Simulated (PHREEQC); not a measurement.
Model water analysis in mmol/kgw, 20 °C, pH 8.29, pe 8.3:

```tsv
constituent	mmol/kgw
Na	0.89
K	0.03
Ca	0.191
Mg	0.0724
Cl	0.223
S(6)	0.353
Alkalinity (meq/kgw)	0.567
O(0) (counted as O atoms)	0.00177
Si	0.000244
Cu(2)	0.000589
Ba	0.00755
```

Valence states are taken as typed.

All values are PHREEQC results (ion-association model, wateq4f.dat), not measurements.

This is a speciation only: nothing precipitates in the calculation.

Question: Predict the charge-balance error.

Answer: charge-balance error -1.1 %.

Question: In which forms is Cu present?

Answer: Cu(OH)2 97 %, CuCO3 2.8 % of the Cu.

Saturation is exceeded, for instance for Barite; the values hold only as long as no solid forms. Complexes and solids missing from the database can't appear. The database's constant for dissolved Cu(OH)2 is higher than later reviews accept.
